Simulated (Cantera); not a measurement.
**Dilute partial oxidation**

An isothermal, constant-pressure homogeneous reactor starts with 0.378 % C2H6, 0.219 % O2, 99.4 % N2, equivalence ratio 6.0, at 1100 K and 1.30 bar.

Cantera simulation using GRI-Mech 3.0 (53 species, 325 reactions); the numbers are that mechanism's predictions, not measurements. GRI-Mech 3.0 stops at C3 and has no aromatics, soot or wall deposition, so with more carbon than oxygen in the feed, carbon stays in small species such as C2H2 where larger ones or solid carbon would form.

```csv
t (s),x C2H6,x O2,x NO2,x HCN,x CO2,x N2O,x CH2CO
5.00e-5,0.00378,0.00219,<1e-12,<1e-12,<1e-12,<1e-12,<1e-12
0.000170,0.00378,0.00219,<1e-12,<1e-12,<1e-12,<1e-12,<1e-12
0.000576,0.00378,0.00219,<1e-12,<1e-12,<1e-12,<1e-12,<1e-12
0.00196,0.00377,0.00219,<1e-12,<1e-12,2.93e-11,<1e-12,5.77e-11
0.00665,0.00374,0.00218,<1e-12,<1e-12,6.16e-10,1.76e-11,1.13e-8
0.0226,0.00311,0.00209,<1e-12,<1e-12,8.74e-8,2.30e-10,4.26e-6
0.0766,0.000461,0.00106,2.60e-12,2.11e-10,1.32e-5,1.06e-9,0.000111
0.260,4.39e-5,0.000166,1.13e-12,8.73e-10,4.27e-5,1.63e-9,5.24e-5
0.884,1.21e-5,2.84e-5,<1e-12,9.82e-10,4.95e-5,1.59e-9,1.48e-5
3.00,5.56e-6,5.92e-6,<1e-12,9.91e-10,5.19e-5,1.34e-9,3.65e-6
```
x: mole fraction; the columns are a selection and need not sum to one.

Equilibrium at this temperature and pressure: C2H6 1.04e-7, O2 <1e-12, NO2 <1e-12, HCN 0.00165, CO2 3.94e-9, N2O <1e-12, CH2CO 1.96e-10 (gas phase only).
